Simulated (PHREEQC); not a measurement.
Part of a PHREEQC output (ion-association model, phreeqc.dat) (species under 1e-09 mol/kgw left out):

```
Initial solution 1.

-----------------------------Solution composition------------------------------

	Elements           Molality       Moles

	C(4)              1.582e-04   1.582e-04  Equilibrium with CO2(g)
	Cl                6.600e-02   6.600e-02
	F                 4.840e-04   4.840e-04
	Mn(2)             2.400e-01   2.400e-01
	Na                6.648e-02   6.648e-02
	S(6)              2.400e-01   2.400e-01

----------------------------Description of solution----------------------------

                                       pH  =   5.345      Charge balance
                                       pe  =   4.000
    Specific Conductance (µS/cm,  85°C)  = 45827
                        Density (g/cm³)  =   1.00501
                               Volume (L)  =   1.03494
                        Activity of water  =   0.992
                 Ionic strength (mol/kgw)  =   4.311e-01
                       Mass of water (kg)  =   1.000e+00
                 Total alkalinity (eq/kg)  =   4.371e-13
                       Total CO2 (mol/kg)  =   1.582e-04
                       Temperature (°C)  =  85.00
                  Electrical balance (eq)  =  -4.381e-12
 Percent error, 100*(Cat-|An|)/(Cat+|An|)  =  -0.00
                               Iterations  =  12
                                  Total H  = 1.110126e+02
                                  Total O  = 5.646659e+01

----------------------------Distribution of species----------------------------

                                               Log       Log       Log    mole V
   Species          Molality    Activity  Molality  Activity     Gamma  cm³/mol

   H+              6.051e-06   4.523e-06    -5.218    -5.345    -0.126      0.00
   OH-             1.148e-07   7.024e-08    -6.940    -7.153    -0.213     -3.38
   H2O             5.551e+01   9.922e-01     1.744    -0.003     0.000     18.60
C(4)          1.582e-04
   CO2             1.084e-04   1.198e-04    -3.965    -3.922     0.043     37.74
   MnHCO3+         3.211e-05   2.124e-05    -4.493    -4.673    -0.180     (0)
   HCO3-           1.717e-05   1.155e-05    -4.765    -4.938    -0.172     27.08
   MnCO3           2.816e-07   3.110e-07    -6.550    -6.507     0.043     (0)
   NaHCO3          1.811e-07   2.000e-07    -6.742    -6.699     0.043      1.80
   NaCO3-          2.558e-09   1.793e-09    -8.592    -8.746    -0.154      2.30
Cl            6.600e-02
   Cl-             6.103e-02   3.828e-02    -1.214    -1.417    -0.203     18.09
   MnCl+           4.867e-03   3.218e-03    -2.313    -2.492    -0.180      0.96
   MnCl2           4.870e-05   5.379e-05    -4.312    -4.269     0.043     46.29
   MnCl3-          8.576e-07   5.672e-07    -6.067    -6.246    -0.180     42.59
F             4.840e-04
   F-              4.181e-04   2.559e-04    -3.379    -3.592    -0.213     -1.91
   MnF+            5.524e-05   3.653e-05    -4.258    -4.437    -0.180     (0)
   NaF             5.449e-06   6.017e-06    -5.264    -5.221     0.043      8.50
   HF              5.177e-06   5.717e-06    -5.286    -5.243     0.043     13.97
   HF2-            8.802e-09   6.169e-09    -8.055    -8.210    -0.154     23.18
Mn(2)         2.400e-01
   MnSO4           1.428e-01   1.578e-01    -0.845    -0.802     0.043      8.27
   Mn+2            9.214e-02   2.064e-02    -1.036    -1.685    -0.650    -17.58
   MnCl+           4.867e-03   3.218e-03    -2.313    -2.492    -0.180      0.96
   MnF+            5.524e-05   3.653e-05    -4.258    -4.437    -0.180     (0)
   MnCl2           4.870e-05   5.379e-05    -4.312    -4.269     0.043     46.29
   MnHCO3+         3.211e-05   2.124e-05    -4.493    -4.673    -0.180     (0)
   MnOH+           1.032e-05   6.823e-06    -4.986    -5.166    -0.180     (0)
   MnCl3-          8.576e-07   5.672e-07    -6.067    -6.246    -0.180     42.59
   MnCO3           2.816e-07   3.110e-07    -6.550    -6.507     0.043     (0)
Na            6.648e-02
   Na+             5.955e-02   4.087e-02    -1.225    -1.389    -0.163      0.84
   NaSO4-          6.930e-03   4.661e-03    -2.159    -2.332    -0.172     15.47
   NaF             5.449e-06   6.017e-06    -5.264    -5.221     0.043      8.50
   NaHCO3          1.811e-07   2.000e-07    -6.742    -6.699     0.043      1.80
   NaCO3-          2.558e-09   1.793e-09    -8.592    -8.746    -0.154      2.30
S(6)          2.400e-01
   MnSO4           1.428e-01   1.578e-01    -0.845    -0.802     0.043      8.27
   SO4-2           9.017e-02   1.658e-02    -1.045    -1.780    -0.736     18.77
   NaSO4-          6.930e-03   4.661e-03    -2.159    -2.332    -0.172     15.47
   HSO4-           4.923e-05   3.451e-05    -4.308    -4.462    -0.154     42.16

------------------------------Saturation indices-------------------------------

  Phase               SI** log IAP   log K(358 K,   1 atm)

  CO2(g)           -2.00     -3.92   -1.92  CO2	 Pressure   0.0 atm, phi 1.000
  H2(g)           -18.93    -22.06   -3.12  H2
  H2O(g)           -0.25     -0.00    0.25  H2O
  Halite           -4.42     -2.81    1.61  NaCl
  Hausmannite      -2.99     45.69   48.67  Mn3O4
  Manganite        -7.00     18.34   25.34  MnOOH
  O2(g)           -29.05    -32.16   -3.11  O2
  Pyrochroite      -6.20      9.00   15.20  Mn(OH)2
  Pyrolusite       -5.70     27.68   33.38  MnO2:H2O
  Rhodochrosite    -0.10    -11.41  -11.31  MnCO3

**For a gas, SI = log10(fugacity). Fugacity = pressure * phi / 1 atm.
  For ideal gases, phi = 1.
```

Task: What share of the C does its main species hold, and what mean charge does dissolved C carry?

Result: CO2 holds 69 % of the C; over all its species the charge per C is 0.09.

Precipitation was switched off in this run. At this temperature some constants are extrapolated from 25 °C, and those without enthalpy data are left unchanged. Rows of some solids may be left out of the saturation table. The pe isn't typed and stays at its default of 4, so the indices of metals, sulfur and redox gases mean little. Solids whose constants lack an enthalpy keep their 25 °C log K in the table.
